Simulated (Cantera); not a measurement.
Cantera with NASA thermochemical tables; ideal gases at 1 bar, condensed phases pure. Values are per mole of reaction as written; species without (g) are pure solids or liquids, kept so even where they would boil at 1 bar.

6 KOH → 3 H₂O(g) + O₃(g) + 6 K

| T (K) | ΔH° (kJ) | ΔS° (J/K) | ΔG° (kJ) | log10 K | condensed phases |
|---|---|---|---|---|---|
| 625 | [?] | [?] | [?] | [?] | KOH(s), K(l) |
| 700 | 1841.8 | 516.8 | 1480.1 | -110.44 | KOH(l), K(l) |
| 775 | 1830.4 | 501.2 | 1441.9 | -97.18 | KOH(l), K(l) |
| 850 | 1819.2 | 487.5 | 1404.8 | -86.33 | KOH(l), K(l) |
| 925 | [?] | [?] | [?] | [?] | KOH(l), K(l) |
| 1000 | 1798.1 | 464.6 | 1333.5 | -69.65 | KOH(l), K(l) |
| 1075 | [?] | [?] | [?] | [?] | KOH(l), K(l) |
| 1150 | 1779.0 | 446.7 | 1265.2 | -57.47 | KOH(l), K(l) |
| 1225 | 1770.3 | 439.4 | 1232.0 | -52.53 | KOH(l), K(l) |

Problem. Complete the blanks.

Solution. 
- 625, ΔH° (kJ): 1903.7
- 625, ΔS° (J/K): 608.2
- 625, ΔG° (kJ): 1523.5
- 625, log10 K: -127.33
- 925, ΔH° (kJ): 1808.4
- 925, ΔS° (J/K): 475.3
- 925, ΔG° (kJ): 1368.8
- 925, log10 K: -77.29
- 1075, ΔH° (kJ): 1788.2
- 1075, ΔS° (J/K): 455.1
- 1075, ΔG° (kJ): 1299.0
- 1075, log10 K: -63.12
